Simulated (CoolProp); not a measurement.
A simple Rankine cycle with 1-butene: condensing at 290.15 K, boiler at 0.903 MPa, turbine inlet 490.4 K, turbine efficiency 0.6, pump efficiency 0.6, no recuperator. Each further row changes one setting.

Values from CoolProp's reference Helmholtz-energy equation of state, Lemmon 2005. It is a short technical equation, of lower accuracy than the large ones.

| case | thermal efficiency (%) | net work (kJ/kg) | heat in (kJ/kg) | turbine exit temperature (K) | volume ratio over the turbine |
|---|---|---|---|---|---|
| as stated | 7.1 | 53.0 | 743 | 461.8 | 3.80 |
| turbine inlet 510.4 K | 7.0 | 55.6 | 790 | 481.9 | 3.79 |
| condensing temperature 282.15 K | 8.3 | 63.1 | 761 | 456.7 | 4.92 |
| boiler pressure 0.632 MPa | 5.4 | 40.2 | 747 | 469.6 | 2.67 |
| turbine efficiency 0.5 | 5.9 | 43.9 | 743 | 466.0 | 3.84 |
